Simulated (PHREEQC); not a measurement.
Model water analysis in mg/L, 20 °C, pH 6.18, pe 9.3:

| constituent | mg/L |
|---|---|
| Na | 0.00272 |
| K | 0.0224 |
| Ca | 0.00292 |
| Mg | 0.00782 |
| Cl | 0.031 |
| S(6) as SO4 | 0.00449 |
| Alkalinity as HCO3 | 0.031 |
| Ba | 0.00424 |
| Li | 2.64e-05 |
| Ni | 9.73e-05 |

Valence states are taken as typed.

Computed with PHREEQC (ion-association model, wateq4f.dat).

Each row changes one thing in this solution. This is a speciation only: nothing precipitates in the calculation.

```tsv
case	ionic strength (mol/kgw)	CO2 (mol/kgw)	HCO3- (mol/kgw)	CO3-2 (mol/kgw)	SI of Barite (BaSO4)	SI of Ni(OH)2 (Ni(OH)2)
as made	2.65e-6	1.84e-6	1.16e-6	7.43e-11	-4.79	-6.84
Ni from 9.73e-05 to 4.86e-05 mg/L	2.65e-6	1.84e-6	1.16e-6	7.43e-11	-4.79	-7.15
Ca from 0.00292 to 0.00146 mg/L	2.57e-6	1.84e-6	1.16e-6	7.43e-11	-4.79	-6.84
pH from 6.18 to 6.48 at the same alkalinity	2.32e-6	6.52e-7	8.19e-7	?	-4.79	-6.24
pH from 6.18 to 7.18 at the same alkalinity	2.05e-6	?	?	3.01e-10	-4.79	-4.84
```

Question: Complete the blanks.

Answer: 
- pH from 6.18 to 6.48 at the same alkalinity, CO3-2 (mol/kgw): 1.05e-10
- pH from 6.18 to 7.18 at the same alkalinity, CO2 (mol/kgw): 7.48e-8
- pH from 6.18 to 7.18 at the same alkalinity, HCO3- (mol/kgw): 4.71e-7

Species that the database lacks are ignored.
